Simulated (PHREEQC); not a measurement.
Predominance of Ag at 25 °C: total Ag 5e-05 mol/kgw, in an inert sodium salt; pH is set by adding NaOH or an inert acid, and the ionic strength runs from 0.10 to 0.24 mol/kgw over the map. No CO2 enters from the air. The second axis is pe, inside the stability field of water, with full redox equilibrium. Solids allowed: Ag2O, AgMetal. Others were left out.  Each point names the form that holds most of the Ag.

All values are PHREEQC results (ion-association model, wateq4f.dat), not measurements.

### Question
Which form predominates at each of these points? (1) pH 1, pe 17 (Eh 1.01 V); (2) pH 9, pe 3.5 (Eh 0.21 V); (3) pH 3, pe 0.5 (Eh 0.03 V); (4) pH 7, pe 11 (Eh 0.65 V).

### Answer
(1) Ag+; (2) AgMetal (solid); (3) AgMetal (solid); (4) Ag+.

Phases and species missing from the database can't appear, and slow reactions may keep a real system off this map.
